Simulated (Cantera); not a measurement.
A Cantera script and what it prints.

```python
import numpy as np
import cantera as ct

gas_names = """
    C CN CO CO2 C2 CCN CNC C2N2 C2O C3 C3O2 C4 C4N2 C5 N NCO NO NO2 NO3 N2 N2O O O2 O3 Si SiC SiC2 SiN
    SiO SiO2 Si2 Si2C Si2N Si3
""".split()
cond_names = """
    C(gr) Si(cr) Si(L) SiC(b) SiO2(Lqz) SiO2(hqz) SiO2(L) Si2N2O(s) Si3N4(a)
""".split()


# ... load() reads the species with a 1 bar reference pressure and builds the phases ...
atoms = {
    'SiC': {'Si': 1, 'C': 1},
    'N2O': {'N': 2, 'O': 1},
    'N2': {'N': 2},
}
top_T = {'C(gr)': 4500, 'SiC(b)': 3050, 'Si2N2O(s)': 2100, 'Si3N4(a)': 2400}  # K; cautious upper limits of use, not melting points


# ... equilibrate(T, P, feed) seeds the gas with the atoms and calls Mixture.equilibrate('TP', solver="vcs", rtol=1e-11, max_steps=5000) ...
results = []
P = 1333.22  # Pa
for T in [1425, 1450, 1475, 1500, 1525, 1550, 1575, 1600, 1625, 1650, 1675, 1700]:
    for m in [5, 6.5, 8.3, 11, 14, 18, 23, 30, 38, 49]:
        feed = {'SiC': 1, 'N2O': 0.44, 'N2': m}  # mol
        mix = equilibrate(T, P, feed)
        results.append((T, P, feed, dict(zip(mix.species_names, mix.species_moles))))

for T, P, feed, n in results:
    print(f"{T:7g} {feed['N2']:10.4g}  " + (" + ".join(c for c in cond_names if n.get(c, 0) > 1e-12) or "gas only"))
```

It prints:

```
   1425          5  C(gr) + SiC(b) + Si2N2O(s)
   1425        6.5  C(gr) + SiC(b) + Si2N2O(s)
   1425        8.3  C(gr) + SiC(b) + Si2N2O(s)
   1425         11  C(gr) + SiC(b) + Si2N2O(s)
   1425         14  C(gr) + SiC(b) + Si2N2O(s)
   1425         18  C(gr) + SiC(b) + Si2N2O(s)
   1425         23  C(gr) + SiC(b) + Si2N2O(s)
   1425         30  C(gr) + SiC(b) + Si2N2O(s)
   1425         38  C(gr) + SiC(b) + Si2N2O(s)
   1425         49  C(gr) + SiC(b) + Si2N2O(s)
   1450          5  C(gr) + SiC(b) + Si2N2O(s)
   1450        6.5  C(gr) + SiC(b) + Si2N2O(s)
   1450        8.3  C(gr) + SiC(b) + Si2N2O(s)
   1450         11  C(gr) + SiC(b) + Si2N2O(s)
   1450         14  C(gr) + SiC(b) + Si2N2O(s)
   1450         18  C(gr) + SiC(b) + Si2N2O(s)
   1450         23  C(gr) + SiC(b) + Si2N2O(s)
   1450         30  C(gr) + SiC(b) + Si2N2O(s)
   1450         38  C(gr) + SiC(b) + Si2N2O(s)
   1450         49  C(gr) + SiC(b) + Si2N2O(s)
   1475          5  C(gr) + SiC(b) + Si2N2O(s)
   1475        6.5  C(gr) + SiC(b) + Si2N2O(s)
   1475        8.3  C(gr) + SiC(b) + Si2N2O(s)
   1475         11  C(gr) + SiC(b) + Si2N2O(s)
   1475         14  C(gr) + SiC(b) + Si2N2O(s)
   1475         18  C(gr) + SiC(b) + Si2N2O(s)
   1475         23  C(gr) + SiC(b) + Si2N2O(s)
   1475         30  C(gr) + SiC(b) + Si2N2O(s)
   1475         38  C(gr) + SiC(b) + Si2N2O(s)
   1475         49  SiC(b) + Si2N2O(s)
   1500          5  C(gr) + SiC(b) + Si2N2O(s)
   1500        6.5  C(gr) + SiC(b) + Si2N2O(s)
   1500        8.3  C(gr) + SiC(b) + Si2N2O(s)
   1500         11  C(gr) + SiC(b) + Si2N2O(s)
   1500         14  C(gr) + SiC(b) + Si2N2O(s)
   1500         18  SiC(b) + Si2N2O(s)
   1500         23  SiC(b) + Si2N2O(s)
   1500         30  SiC(b) + Si2N2O(s)
   1500         38  SiC(b) + Si2N2O(s)
   1500         49  SiC(b) + Si2N2O(s)
   1525          5  C(gr) + SiC(b) + Si2N2O(s)
   1525        6.5  C(gr) + SiC(b) + Si2N2O(s)
   1525        8.3  SiC(b) + Si2N2O(s)
   1525         11  SiC(b) + Si2N2O(s)
   1525         14  SiC(b) + Si2N2O(s)
   1525         18  SiC(b) + Si2N2O(s)
   1525         23  SiC(b) + Si2N2O(s)
   1525         30  SiC(b) + Si2N2O(s)
   1525         38  SiC(b) + Si2N2O(s)
   1525         49  SiC(b) + Si2N2O(s)
   1550          5  SiC(b) + Si2N2O(s)
   1550        6.5  SiC(b) + Si2N2O(s)
   1550        8.3  SiC(b) + Si2N2O(s)
   1550         11  SiC(b) + Si2N2O(s)
   1550         14  SiC(b) + Si2N2O(s)
   1550         18  SiC(b) + Si2N2O(s)
   1550         23  SiC(b) + Si2N2O(s)
   1550         30  SiC(b) + Si2N2O(s)
   1550         38  SiC(b) + Si2N2O(s)
   1550         49  SiC(b) + Si2N2O(s)
   1575          5  SiC(b) + Si2N2O(s)
   1575        6.5  SiC(b) + Si2N2O(s)
   1575        8.3  SiC(b) + Si2N2O(s)
   1575         11  SiC(b) + Si2N2O(s)
   1575         14  SiC(b) + Si2N2O(s)
   1575         18  SiC(b) + Si2N2O(s)
   1575         23  SiC(b) + Si2N2O(s)
   1575         30  SiC(b) + Si2N2O(s)
   1575         38  SiC(b) + Si2N2O(s)
   1575         49  SiC(b) + Si2N2O(s)
   1600          5  SiC(b) + Si2N2O(s)
   1600        6.5  SiC(b) + Si2N2O(s)
   1600        8.3  SiC(b) + Si2N2O(s)
   1600         11  SiC(b) + Si2N2O(s)
   1600         14  SiC(b) + Si2N2O(s)
   1600         18  SiC(b) + Si2N2O(s)
   1600         23  SiC(b) + Si2N2O(s)
   1600         30  SiC(b) + Si2N2O(s)
   1600         38  SiC(b) + Si2N2O(s)
   1600         49  SiC(b) + Si2N2O(s)
   1625          5  SiC(b) + Si2N2O(s)
   1625        6.5  SiC(b) + Si2N2O(s)
   1625        8.3  SiC(b) + Si2N2O(s)
   1625         11  SiC(b) + Si2N2O(s)
   1625         14  SiC(b) + Si2N2O(s)
   1625         18  SiC(b) + Si2N2O(s)
   1625         23  SiC(b) + Si2N2O(s)
   1625         30  SiC(b) + Si2N2O(s)
   1625         38  SiC(b) + Si2N2O(s)
   1625         49  SiC(b) + Si2N2O(s)
   1650          5  SiC(b) + Si2N2O(s)
   1650        6.5  SiC(b) + Si2N2O(s)
   1650        8.3  SiC(b) + Si2N2O(s)
   1650         11  SiC(b) + Si2N2O(s)
   1650         14  SiC(b) + Si2N2O(s)
   1650         18  SiC(b) + Si2N2O(s)
   1650         23  SiC(b) + Si2N2O(s)
   1650         30  SiC(b) + Si2N2O(s)
   1650         38  SiC(b) + Si2N2O(s)
   1650         49  SiC(b) + Si2N2O(s)
   1675          5  SiC(b) + Si2N2O(s)
   1675        6.5  SiC(b) + Si2N2O(s)
   1675        8.3  SiC(b) + Si2N2O(s)
   1675         11  SiC(b) + Si2N2O(s)
   1675         14  SiC(b) + Si2N2O(s)
   1675         18  SiC(b) + Si2N2O(s)
   1675         23  SiC(b) + Si2N2O(s)
   1675         30  SiC(b) + Si2N2O(s)
   1675         38  SiC(b) + Si2N2O(s)
   1675         49  SiC(b) + Si2N2O(s)
   1700          5  SiC(b) + Si2N2O(s)
   1700        6.5  SiC(b) + Si2N2O(s)
   1700        8.3  SiC(b) + Si2N2O(s)
   1700         11  SiC(b) + Si2N2O(s)
   1700         14  SiC(b) + Si2N2O(s)
   1700         18  SiC(b) + Si2N2O(s)
   1700         23  SiC(b) + Si2N2O(s)
   1700         30  SiC(b) + Si2N2O(s)
   1700         38  SiC(b) + Si2N2O(s)
   1700         49  SiC(b) + Si2N2O(s)
```

Method: chemical equilibrium by Gibbs-energy minimisation in Cantera with the NASA 1993 tables (ideal gas, pure condensed phases). Mutual solubility and eutectic melting of coexisting phases are not modelled.
